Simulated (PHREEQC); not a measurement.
A solution holds 7.6 mmol/kgw KH2PO4, 5 mmol/kgw NH3 and 0.11 mmol/kgw NaCl, at 20 °C. Closed to the air; pH follows from the charge balance.

Model: ion-association model, wateq4f.dat, run in PHREEQC.

Each row changes one thing in this solution. Precipitation was switched off in this run.

```
case                                    pH  ionic strength (mol/kgw)  HPO4-2 (mol/kgw)  H2PO4- (mol/kgw)  KHPO4- (mol/kgw)  NH3 (mol/kgw)  SI of Halite (NaCl)
------------------------------------  ----  ------------------------  ----------------  ----------------  ----------------  -------------  -------------------
as made                               7.32                    0.0175           0.00492           0.00264           4.33e-5        3.66e-5                -9.60
KH2PO4 from 0.0076 to 0.0038 mol/kgw  8.96                    0.0114           0.00373           4.87e-5           1.79e-5        0.00124                -9.58
temperature from 20 to 45 °C          7.23                    0.0173           0.00480           0.00275           4.14e-5            [?]                -9.66
NH3 from 0.005 to 0.01 mol/kgw        8.98                    0.0226           0.00745           8.47e-5           6.17e-5        0.00247                  [?]
diluted 5-fold with water             7.41                       [?]          0.000988               [?]           2.27e-6        9.46e-6               -10.94
0.00024 mol/kgw NaHCO3 added          7.33                    0.0178           0.00494           0.00262           4.33e-5        3.69e-5                -9.10
diluted 100-fold with water           7.46                  0.000176           4.93e-5           2.67e-5           6.87e-9        5.65e-7               -13.50
0.0019 mol/kgw NaHCO3 added            [?]                    0.0196           0.00506           0.00248           4.35e-5        3.91e-5                -8.35
```

### Question
Some entries are withheld; supply them.

### Answer

- temperature from 20 to 45 °C, NH3 (mol/kgw): 0.000154
- NH3 from 0.005 to 0.01 mol/kgw, SI of Halite (NaCl): -9.62
- diluted 5-fold with water, ionic strength (mol/kgw): 0.00352
- diluted 5-fold with water, H2PO4- (mol/kgw): 0.000530
- 0.0019 mol/kgw NaHCO3 added, pH: 7.36

H3PO4, which wateq4f.dat lacks, is added to it with the constant of phreeqc.dat. At this temperature some constants are extrapolated from 25 °C, and those without enthalpy data are left unchanged.
